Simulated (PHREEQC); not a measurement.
PHREEQC input (ion-association model, phreeqc.dat):

```
SOLUTION 1
  temp 25
  units mol/kgw
  pH 7 charge
  N(5) 0.15
  P 0.0017
  K 0.0017
END
```

Output (species under 1e-08 mol/kgw left out):

```
Initial solution 1.

-----------------------------Solution composition------------------------------

	Elements           Molality       Moles

	K                 1.700e-03   1.700e-03
	N(5)              1.500e-01   1.500e-01
	P                 1.700e-03   1.700e-03

----------------------------Description of solution----------------------------

                                       pH  =   0.921      Charge balance
                                       pe  =   4.000
    Specific Conductance (µS/cm,  25°C)  = 50702
                        Density (g/cm³)  =   1.00213
                               Volume (L)  =   1.00754
                        Activity of water  =   0.995
                 Ionic strength (mol/kgw)  =   1.501e-01
                       Mass of water (kg)  =   1.000e+00
                 Total alkalinity (eq/kg)  =  -1.500e-01
                       Temperature (°C)  =  25.00
                  Electrical balance (eq)  =  -2.400e-17
 Percent error, 100*(Cat-|An|)/(Cat+|An|)  =  -0.00
                               Iterations  =  11
                                  Total H  = 1.111658e+02
                                  Total O  = 5.596302e+01

----------------------------Distribution of species----------------------------

                                               Log       Log       Log    mole V
   Species          Molality    Activity  Molality  Activity     Gamma  cm³/mol

   H+              1.484e-01   1.201e-01    -0.829    -0.921    -0.092      0.00
   H2O             5.551e+01   9.949e-01     1.744    -0.002     0.000     18.07
K             1.700e-03
   K+              1.700e-03   1.247e-03    -2.770    -2.904    -0.134      9.30
N(5)          1.500e-01
   NO3-            1.500e-01   1.079e-01    -0.824    -0.967    -0.143     29.84
P             1.700e-03
   H3PO4           1.579e-03   1.634e-03    -2.802    -2.787     0.015     47.41
   H2PO4-          1.211e-04   9.247e-05    -3.917    -4.034    -0.117     33.71

------------------------------Saturation indices-------------------------------

  Phase               SI** log IAP   log K(298 K,   1 atm)

  H2(g)            -9.89    -12.99   -3.10  H2
  H2O(g)           -1.51     -0.00    1.50  H2O
  O2(g)           -63.51    -66.40   -2.89  O2

**For a gas, SI = log10(fugacity). Fugacity = pressure * phi / 1 atm.
  For ideal gases, phi = 1.
```

This is a speciation only: nothing precipitates in the calculation. Rows of some solids may be left out of the saturation table. The pe isn't typed and stays at its default of 4, so the indices of metals, sulfur and redox gases mean little.
